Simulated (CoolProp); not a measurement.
The fluid at 373.49 K and 1.08 MPa is throttled through a valve to 0.299 MPa with no heat exchange. The same conditions are run with several fluids, on thermodynamics alone (safety and materials aside).

Values from CoolProp's reference Helmholtz-energy equation of state of each fluid (diethyl ether: Thol 2014; benzene: Thol 2012; cyclohexane: Zhou 2014; m-xylene: Zhou 2012; tetrahydrofuran: Fiedler 2023).

```json
[
 {"fluid": "diethyl ether", "temperature change (K)": "-31.4", "final phase": "two-phase, vapour fraction 0.250", "final density (kg/m³)": "33.2"},
 {"fluid": "benzene", "temperature change (K)": "+0.2", "final phase": "liquid", "final density (kg/m³)": "790"},
 {"fluid": "cyclohexane", "temperature change (K)": "+0.2", "final phase": "liquid", "final density (kg/m³)": "699"},
 {"fluid": "m-xylene", "temperature change (K)": "+0.3", "final phase": "liquid", "final density (kg/m³)": "793"},
 {"fluid": "tetrahydrofuran", "temperature change (K)": "+0.2", "final phase": "liquid", "final density (kg/m³)": "794"}
]
```
